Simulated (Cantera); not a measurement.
A Cantera script and what it prints.

```python
import numpy as np
import cantera as ct

gas_names = """
    O2 SO2
""".split()
cond_names = """
    Fe(d) FeO(L) FeS(L) Fe2O3(s) Fe3O4(s)
""".split()


# ... load() reads the species with a 1 bar reference pressure and builds the phases ...
species = {s.name: s for s in load("nasa_gas.yaml", gas_names) + load("nasa_condensed.yaml", cond_names)}
T = 1800
g = {n: (s.thermo.h(T) - T * s.thermo.s(T)) / (ct.gas_constant * T * np.log(10)) for n, s in species.items()}
valid = cond_names  # the entries whose range holds T


def stable(la, lb):
    # potentials (over RT ln 10) of the two non-metals from log10 p(O2) and log10 p(SO2) in bar
    mu = {}
    mu["O"] = (g["O2"] + la) / 2
    mu["S"] = (g["SO2"] + lb - 2 * mu["O"]) / 1
    cost = {}
    for n in valid:
        c = species[n].composition
        cost[n] = (g[n] - sum(c.get(e, 0) * m for e, m in mu.items())) / c["Fe"]
    return min(cost, key=cost.get)


results = []
for lb in [0, -0.9, -1.8, -2.7, -3.6, -4.4, -5.3, -6.2, -7.1, -8]:
    row = [stable(la, lb) for la in [-20, -18.8, -17.5, -16.3, -15.1, -13.8, -12.6, -11.4, -10.1, -8.9, -7.6, -6.4, -5.2, -3.9, -2.7, -1.5, -0.2, 1]]
    results.append(row)
    print(f"{lb:6.1f}  " + " ".join(f"{valid.index(n):x}" for n in row))
print("key: " + ", ".join(f"{i:x} {n}" for i, n in enumerate(valid)))
```

Output:

```
   0.0  2 2 2 2 2 2 2 2 2 2 2 1 1 4 4 4 4 3
  -0.9  2 2 2 2 2 2 2 2 2 2 2 1 1 4 4 4 4 3
  -1.8  2 2 2 2 2 2 2 2 2 2 1 1 1 4 4 4 4 3
  -2.7  2 2 2 2 2 2 2 2 2 2 1 1 1 4 4 4 4 3
  -3.6  2 2 2 2 2 2 2 2 2 2 1 1 1 4 4 4 4 3
  -4.4  2 2 2 2 2 2 2 2 2 1 1 1 1 4 4 4 4 3
  -5.3  2 2 2 2 2 2 2 2 0 1 1 1 1 4 4 4 4 3
  -6.2  2 2 2 2 2 2 2 2 0 1 1 1 1 4 4 4 4 3
  -7.1  2 2 2 2 2 2 2 0 0 1 1 1 1 4 4 4 4 3
  -8.0  2 2 2 2 2 2 0 0 0 1 1 1 1 4 4 4 4 3
key: 0 Fe(d), 1 FeO(L), 2 FeS(L), 3 Fe2O3(s), 4 Fe3O4(s)
```

Cantera with NASA thermochemical tables; ideal gases at 1 bar, condensed phases pure. FeO, FeS: taken at fixed stoichiometry. Part of the grid cannot be reached: there another gas would pass 10 bar, or a non-metal would condense.
